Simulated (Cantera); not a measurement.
An isothermal, constant-pressure homogeneous reactor starts with C₂H₄ : O₂ : N₂ = 0.018 : 0.0031 : 1 (molar parts), equivalence ratio 17, at 1298 K and 1.01 bar. Integrator tolerance rtol = 1e-08.

Detailed kinetics in Cantera: GRI-Mech 3.0 (53 species, 325 reactions). GRI-Mech 3.0 was tuned for natural gas; its chemistry of ethylene as a main component is partial and can be far from experiment. GRI-Mech 3.0 stops at C3 and has no aromatics, soot or wall deposition, so with more carbon than oxygen in the feed, carbon stays in small species such as C2H2 where larger ones or solid carbon would form.

Question: What does this change do: temperature 1298 to 1150 K?

Answer: 
```json
[
 {"quantity": "x(C₂H₄) at 3.00 s", "before": "0.000646 (gas-phase equilibrium 0.000154)", "after": "0.00687 (gas-phase equilibrium 0.000708)"},
 {"quantity": "x(O₂) at 3.00 s", "before": "9.44e-8 (gas-phase equilibrium <1e-12)", "after": "3.07e-9 (gas-phase equilibrium <1e-12)"},
 {"quantity": "x(HCN) at 3.00 s", "before": "2.46e-7 (gas-phase equilibrium 0.0211)", "after": "1.21e-8 (gas-phase equilibrium 0.0162)"},
 {"quantity": "x(NO₂) at 3.00 s", "before": "<1e-12 (gas-phase equilibrium <1e-12)", "after": "<1e-12 (gas-phase equilibrium <1e-12)"},
 {"quantity": "x(C₂H₂) at 3.00 s", "before": "0.0135 (gas-phase equilibrium 0.00290)", "after": "0.00738 (gas-phase equilibrium 0.00249)"}
]
```
